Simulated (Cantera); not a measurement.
## Equilibrium for sublimation and decomposition of ceramics: TiN + N2

A closed system holds: 1 mol TiN, 0.012 mol N2, held at 1330 Pa.

Equilibrium computed with Cantera from the NASA thermochemical tables; the gas is ideal and each condensed phase is pure. Candidate condensed phases: Ti, TiN; 10 gas species. Ions and electrons are included (thermal ionisation). TiN: taken at fixed stoichiometry. Rates play no part.

| T (K) | log p N2 | log p Ti | log p N | log p Ti+ | log p e- | log p Ti- | log p N- | log p N2- | n TiN(s) |
|---|---|---|---|---|---|---|---|---|---|
| 2500 | -1.88 | -3.87 | -7.47 | -7.49 | -7.49 | -13.40 | <-13 | <-13 | 1.000 |
| 2750 | -2.09 | -2.29 | -6.66 | -6.02 | -6.02 | -10.48 | <-13 | -12.74 | 0.989 |
| 3000 | -2.35 | -2.06 | -6.03 | -5.33 | -5.33 | -9.68 | -13.65 | -12.16 | 0 |
| 3250 | -2.35 | -2.06 | -5.38 | -4.85 | -4.85 | -9.31 | -12.60 | -11.55 | 0 |
| 3500 | -2.35 | -2.06 | -4.83 | -4.44 | -4.44 | -9.00 | -11.70 | -11.04 | 0 |
| 3750 | -2.35 | -2.06 | -4.35 | -4.07 | -4.07 | -8.74 | -10.93 | -10.60 | 0 |
| 4000 | -2.36 | -2.07 | -3.93 | -3.76 | -3.76 | -8.53 | -10.26 | -10.23 | 0 |
| 4250 | -2.37 | -2.09 | -3.57 | -3.48 | -3.48 | -8.36 | -9.68 | -9.91 | 0 |
| 4500 | -2.40 | -2.11 | -3.25 | -3.25 | -3.25 | -8.23 | -9.18 | -9.66 | 0 |
| 4750 | -2.46 | -2.16 | -2.98 | -3.04 | -3.04 | -8.15 | -8.76 | -9.47 | 0 |
| 5000 | -2.54 | -2.22 | -2.75 | -2.87 | -2.87 | -8.13 | -8.42 | -9.35 | 0 |
log p: log10 of the partial pressure in bar; n: condensed amount in mol.

From 2500 K to 2750 K the condensed part is TiN(s). From 3000 K to 5000 K nothing is condensed. The main Ti-bearing gas is Ti throughout.
